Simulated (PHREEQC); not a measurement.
0.1 mol of CdOHCl (CdOHCl) is brought to equilibrium with 1 kg of water holding 0.0089 mol/kgw CaCl2, with rising amounts of AgNO3, at 20 °C. Oxygen is held at 0.21 atm. The system is closed to CO2. Only these solids could form: CdOHCl, Portlandite, Cd(OH)2, Cerargyrite, Ag2O.

All values are PHREEQC results (ion-association model, wateq4f.dat), not measurements.

```csv
AgNO3 added (mol),pH,dissolved Cd (mol/kgw),dissolved Cl (mol/kgw),Cerargyrite (mol),Cd(OH)2 (mol)
0,8.34,0.00430,0.0262,0,0.00414
0.00833,(withheld),0.00626,0.0218,0.00833,0.00610
0.0167,(withheld),0.00905,0.0190,0.0167,0.00888
0.025,8.06,0.0124,0.0175,0.0250,0.0122
0.0333,(withheld),0.0162,0.0166,0.0333,0.0160
0.0417,7.95,0.0201,0.0162,0.0417,0.0200
0.05,7.91,0.0242,0.0160,0.0500,0.0240
0.0583,(withheld),0.0283,0.0159,0.0583,0.0281
0.0667,7.86,0.0325,0.0159,0.0667,0.0323
0.075,7.83,0.0367,0.0160,0.0750,0.0365
0.0833,7.81,0.0409,0.0161,0.0833,0.0407
0.0917,(withheld),0.0452,0.0162,0.0917,0.0449
0.1,7.78,0.0494,0.0163,0.100,0.0492
```

Question: What belongs in the gaps?

Answer: 
- 0.00833, pH: 8.23
- 0.0167, pH: 8.13
- 0.0333, pH: 8.00
- 0.0583, pH: 7.88
- 0.0917, pH: 7.79
